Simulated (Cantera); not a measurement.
Source: NASA polynomial tables (part measured, part estimated), evaluated in Cantera. Values are per mole of reaction as written; species without (g) are pure solids or liquids, kept so even where they would boil at 1 bar.

Zr + NO2(g) = N(g) + ZrO2(g), with ΔH° = 152.3 kJ and ΔS° = 148.0 J/K at 300 K.

Task: How far is the shortcut ΔG° ≈ ΔH°(300 K) − T·ΔS°(300 K) from the full temperature-dependent value at 2475, 2500, 2525, 2550, 2575, 2600, 2625, 2650, 2675, 2700, 2725 K?

Result: 
| T (K) | shortcut (kJ) | full (kJ) | difference (kJ) | difference in log10 K | condensed phases |
|---|---|---|---|---|---|
| 2475 | -214.1 | -201.3 | -12.8 | 0.27 | Zr(l) |
| 2500 | -217.8 | -204.4 | -13.4 | 0.28 | Zr(l) |
| 2525 | -221.5 | -207.5 | -13.9 | 0.29 | Zr(l) |
| 2550 | -225.2 | -210.7 | -14.5 | 0.30 | Zr(l) |
| 2575 | -228.9 | -213.8 | -15.1 | 0.31 | Zr(l) |
| 2600 | -232.6 | -216.9 | -15.7 | 0.32 | Zr(l) |
| 2625 | -236.3 | -220.0 | -16.3 | 0.32 | Zr(l) |
| 2650 | -240.0 | -223.0 | -16.9 | 0.33 | Zr(l) |
| 2675 | -243.7 | -226.1 | -17.6 | 0.34 | Zr(l) |
| 2700 | -247.4 | -229.2 | -18.2 | 0.35 | Zr(l) |
| 2725 | -251.1 | -232.3 | -18.8 | 0.36 | Zr(l) |
The shortcut ignores heat capacities and the phase changes listed.
